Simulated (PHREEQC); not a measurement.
PHREEQC input (ion-association model, phreeqc.dat):

```
SOLUTION_MASTER_SPECIES
  Tma  Tma+  0  Tma  74.145  # tetramethylammonium, taken as a free cation
SOLUTION_SPECIES
  Tma+ = Tma+
    -log_k 0
    -gamma 4.0 0
SOLUTION 1
  temp 50
  units mmol/kgw
  pH 7 charge
  F 1.53
  Tma 0.23
  Si 0.00096
  Cl 18
  C(4) 1 CO2(g) -3.5
END
```

Output:

```
Initial solution 1.

-----------------------------Solution composition------------------------------

	Elements           Molality       Moles

	C(4)              6.129e-06   6.129e-06  Equilibrium with CO2(g)
	Cl                1.800e-02   1.800e-02
	F                 1.530e-03   1.530e-03
	Si                9.600e-07   9.600e-07
	Tma               2.300e-04   2.300e-04

----------------------------Description of solution----------------------------

                                       pH  =   1.800      Charge balance
                                       pe  =   4.000
    Specific Conductance (µS/cm,  50°C)  = 11254
                        Density (g/cm³)  =   0.98838
                               Volume (L)  =   1.01247
                        Activity of water  =   0.999
                 Ionic strength (mol/kgw)  =   1.805e-02
                       Mass of water (kg)  =   1.000e+00
                 Total alkalinity (eq/kg)  =  -1.930e-02
                       Total CO2 (mol/kg)  =   6.129e-06
                       Temperature (°C)  =  50.00
                  Electrical balance (eq)  =  -2.900e-18
 Percent error, 100*(Cat-|An|)/(Cat+|An|)  =  -0.00
                               Iterations  =  10
                                  Total H  = 1.110317e+02
                                  Total O  = 5.550623e+01

----------------------------Distribution of species----------------------------

                                               Log       Log       Log    mole V
   Species          Molality    Activity  Molality  Activity     Gamma  cm³/mol

   H+              1.782e-02   1.583e-02    -1.749    -1.800    -0.051      0.00
   OH-             3.986e-12   3.455e-12   -11.399   -11.462    -0.062     -3.66
   H2O             5.551e+01   9.994e-01     1.744    -0.000     0.000     18.23
C(4)          6.129e-06
   CO2             6.129e-06   6.154e-06    -5.213    -5.211     0.002     35.66
   HCO3-           2.298e-10   2.011e-10    -9.639    -9.696    -0.058     25.86
   (CO2)2          1.416e-12   1.422e-12   -11.849   -11.847     0.002     71.32
   CO3-2           1.449e-18   8.502e-19   -17.839   -18.070    -0.231     -4.82
Cl            1.800e-02
   Cl-             1.800e-02   1.562e-02    -1.745    -1.806    -0.061     18.35
F             1.530e-03
   HF              1.484e-03   1.490e-03    -2.828    -2.827     0.002     13.33
   F-              4.519e-05   3.917e-05    -4.345    -4.407    -0.062     -1.39
   HF2-            2.909e-07   2.532e-07    -6.536    -6.597    -0.060     22.74
   SiF6-2          6.818e-11   3.971e-11   -10.166   -10.401    -0.235     43.59
H(0)          2.810e-15
   H2              1.405e-15   1.411e-15   -14.852   -14.851     0.002     28.59
O(0)          0.000e+00
   O2              0.000e+00   0.000e+00   -55.237   -55.235     0.002     31.92
Si            9.600e-07
   H4SiO4          9.599e-07   9.639e-07    -6.018    -6.016     0.002     50.51
   SiF6-2          6.818e-11   3.971e-11   -10.166   -10.401    -0.235     43.59
   H3SiO4-         2.174e-14   1.890e-14   -13.663   -13.724    -0.061     28.22
   H2SiO4-2        5.632e-25   3.306e-25   -24.249   -24.481    -0.231     (0)
Tma           2.300e-04
   Tma+            2.300e-04   1.999e-04    -3.638    -3.699    -0.061     (0)

------------------------------Saturation indices-------------------------------

  Phase               SI** log IAP   log K(323 K,   1 atm)

  Chalcedony       -2.73     -6.02   -3.28  SiO2
  CO2(g)           -3.50     -5.21   -1.71  CO2	 Pressure   0.0 atm, phi 1.000
  H2(g)           -11.71    -14.85   -3.14  H2
  H2O(g)           -0.92     -0.00    0.92  H2O
  O2(g)           -52.21    -55.24   -3.03  O2
  Quartz           -2.37     -6.02   -3.64  SiO2
  SiO2(a)          -3.49     -6.02   -2.52  SiO2

**For a gas, SI = log10(fugacity). Fugacity = pressure * phi / 1 atm.
  For ideal gases, phi = 1.
```

No solid was allowed to form. (CH3)4N+ isn't in the database: it is added as a free cation with an ion size of 4 Å. At this temperature some constants are extrapolated from 25 °C, and those without enthalpy data are left unchanged. SiF6-2 is the database's only silicon fluoride. Rows of some solids may be left out of the saturation table. The pe isn't typed and stays at its default of 4, so the indices of metals, sulfur and redox gases mean little. Solids whose constants lack an enthalpy keep their 25 °C log K in the table.
